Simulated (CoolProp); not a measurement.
The fluid at 270.77 K and 0.114 MPa (gas) is heated at constant pressure to 399.7 K. The same conditions are run with several fluids, on thermodynamics alone (safety and materials aside).

The numbers come from the reference Helmholtz-energy equation of state of each fluid (normal hydrogen: Leachman 2009; ethylene: Smukala 2000; R22: Kamei 1995; nitrous oxide: Lemmon 2006; R1123: Akasaka 2020) in CoolProp.

```json
[
 {"fluid": "normal hydrogen", "heat (kJ/kg)": "1850", "final density (kg/m³)": "0.0691"},
 {"fluid": "ethylene", "heat (kJ/kg)": "215", "final density (kg/m³)": "0.965"},
 {"fluid": "R22", "heat (kJ/kg)": "90.4", "final density (kg/m³)": "2.98"},
 {"fluid": "nitrous oxide", "heat (kJ/kg)": "118", "final density (kg/m³)": "1.51"},
 {"fluid": "R1123", "heat (kJ/kg)": "117", "final density (kg/m³)": "2.83"}
]
```
